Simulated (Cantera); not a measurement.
An isothermal, constant-pressure homogeneous reactor starts with CH₄ : CO₂ : H₂ = 1 : 1.4 : 0.18 (molar parts), at 1700 K and 1400000 Pa.

Computed with Cantera and GRI-Mech 3.0 (53 species, 325 reactions). The pressure lies above the range GRI-Mech 3.0 was tuned for (to about 10 atm).

x: mole fraction; the columns are a selection and need not sum to one.

| t (s) | x CH₄ | x CO₂ | x H₂ | x H₂O₂ | x C₂H | x CH₂ | x CH₂CO |
|---|---|---|---|---|---|---|---|
| 1.00e-6 | 0.387 | 0.543 | 0.0698 | <1e-12 | <1e-12 | 1.02e-9 | <1e-12 |
| 2.82e-6 | 0.387 | 0.543 | 0.0699 | <1e-12 | <1e-12 | … | 6.89e-12 |
| 7.95e-6 | 0.387 | 0.542 | 0.0701 | <1e-12 | <1e-12 | 1.32e-8 | 2.13e-10 |
| 2.24e-5 | 0.385 | 0.542 | 0.0708 | <1e-12 | 1.51e-12 | … | … |
| 6.31e-5 | 0.380 | 0.541 | 0.0734 | <1e-12 | 3.78e-11 | 2.88e-8 | 3.90e-8 |
| 0.000178 | 0.366 | 0.534 | 0.0829 | <1e-12 | 6.57e-10 | 3.43e-8 | 3.53e-7 |
| 0.000502 | 0.328 | 0.512 | 0.110 | <1e-12 | 4.90e-9 | 3.03e-8 | 2.16e-6 |
| 0.00141 | 0.255 | 0.452 | 0.156 | <1e-12 | 1.62e-8 | 2.61e-8 | 1.03e-5 |
| 0.00399 | 0.156 | 0.329 | 0.179 | 1.07e-12 | 3.23e-8 | 3.03e-8 | 3.56e-5 |
| 0.0112 | 0.0719 | 0.179 | 0.165 | 3.40e-12 | 4.92e-8 | 4.20e-8 | 7.98e-5 |
| 0.0317 | 0.0483 | 0.119 | 0.190 | 3.21e-12 | 4.16e-8 | 3.20e-8 | 6.68e-5 |
| 0.0893 | 0.0487 | 0.0879 | 0.238 | 1.61e-12 | 2.21e-8 | 1.62e-8 | 3.22e-5 |
| 0.252 | 0.0426 | 0.0592 | 0.295 | <1e-12 | 8.47e-9 | 7.25e-9 | 1.24e-5 |
| 0.710 | 0.0282 | 0.0391 | 0.348 | <1e-12 | 2.13e-9 | 3.07e-9 | 4.32e-6 |
| 2.00 | 0.0121 | 0.0282 | 0.388 | <1e-12 | 2.71e-10 | 1.05e-9 | 1.31e-6 |

Question: Complete the blanks.

Answer: 
- 2.82e-6, x CH₂: 5.81e-9
- 2.24e-5, x CH₂: 1.90e-8
- 2.24e-5, x CH₂CO: 3.21e-9
